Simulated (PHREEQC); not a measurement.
Predominance of As at 40 °C: total As 4e-06 mol/kgw, P 0.0024, in an inert sodium salt; pH is set by adding NaOH or an inert acid, and the ionic strength runs from 0.11 to 0.57 mol/kgw over the map. No CO2 enters from the air. The second axis is pe, inside the stability field of water, with full redox equilibrium. The run lets Arsenolite, As_native precipitate or redissolve, and no other solid.  Each point names the form that holds most of the As.

Model: ion-association model, wateq4f.dat, run in PHREEQC.

Q: At pe = -3, how does the predominant form change with pH (grid from 4 to 13, step 1)?

A: As_native (solid) at pH 4; H3AsO3 (aq) at pH 5 to 8; HAsO4-2 at pH 9 to 10; AsO4-3 at pH 11 to 13.

Q: At pe = 6, how does the predominant form change with pH (grid from 1 to 13, step 1)?

A: H3AsO3 (aq) at pH 1 to 2; H2AsO4- at pH 3 to 6; HAsO4-2 at pH 7 to 10; AsO4-3 at pH 11 to 13.

Phases and species missing from the database can't appear, and slow reactions may keep a real system off this map. H3PO4, which wateq4f.dat lacks, is added to it with the constant of phreeqc.dat. At this temperature some constants are extrapolated from 25 °C, and those without enthalpy data are left unchanged.
